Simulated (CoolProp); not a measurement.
A single-stage vapour-compression cycle with the fluid: evaporating at 307.15 K (dew point), condensing at 349.15 K (bubble point), superheat 10 K, subcooling 8 K, compressor efficiency 0.75, no pressure losses. The same conditions are run with several fluids, on thermodynamics alone (safety and materials aside).

The numbers come from the reference Helmholtz-energy equation of state of each fluid (vinyl chloride: Thol 2022; R11: Jacobsen 1992; n-butane: Bücker 2006; R1234ze(Z): Akasaka 2019; dimethyl ether: Wu 2011; R245fa: Akasaka 2015) in CoolProp.

| fluid | cooling COP | pressure ratio | discharge temperature (K) | refrigerating effect (kJ/kg) | volumetric capacity (kJ/m³) |
|---|---|---|---|---|---|
| vinyl chloride | 4.82 | 2.79 | 385.8 | 269 | 3560 |
| R11 | 5.00 | 3.30 | 372.8 | 153 | 1190 |
| n-butane | 4.76 | 2.90 | 358.1 | 282 | 2160 |
| R1234ze(Z) | 4.83 | 3.25 | 364.6 | 164 | 1840 |
| dimethyl ether | 4.64 | 2.70 | 373.8 | 315 | 4770 |
| R245fa | 4.79 | 3.48 | 358.5 | 148 | 1640 |
